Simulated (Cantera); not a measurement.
Standard-state values (1 bar) from the NASA 1993 polynomials, evaluated with Cantera. Values are per mole of reaction as written; species without (g) are pure solids or liquids, kept so even where they would boil at 1 bar.

2 SrO + 4 F(g) = 2 SrF2 + O2(g)

```
T (K)  ΔH° (kJ)  ΔS° (J/K)  ΔG° (kJ)  log10 K  condensed phases
-----  --------  ---------  --------  -------  ----------------
2698          ?          ?         ?        ?   SrO(s), SrF2(l)
2773          ?          ?         ?        ?   SrO(s), SrF2(l)
2848          ?          ?         ?        ?   SrO(s), SrF2(l)
2923    -1431.8     -299.2    -557.3     9.96   SrO(s), SrF2(l)
2998    -1581.0     -349.9    -531.8     9.27   SrO(l), SrF2(l)
```

Complete the blanks.


- 2698, ΔH° (kJ): -1435.7
- 2698, ΔS° (J/K): -300.6
- 2698, ΔG° (kJ): -624.8
- 2698, log10 K: 12.10
- 2773, ΔH° (kJ): -1434.4
- 2773, ΔS° (J/K): -300.1
- 2773, ΔG° (kJ): -602.3
- 2773, log10 K: 11.34
- 2848, ΔH° (kJ): -1433.1
- 2848, ΔS° (J/K): -299.6
- 2848, ΔG° (kJ): -579.8
- 2848, log10 K: 10.63
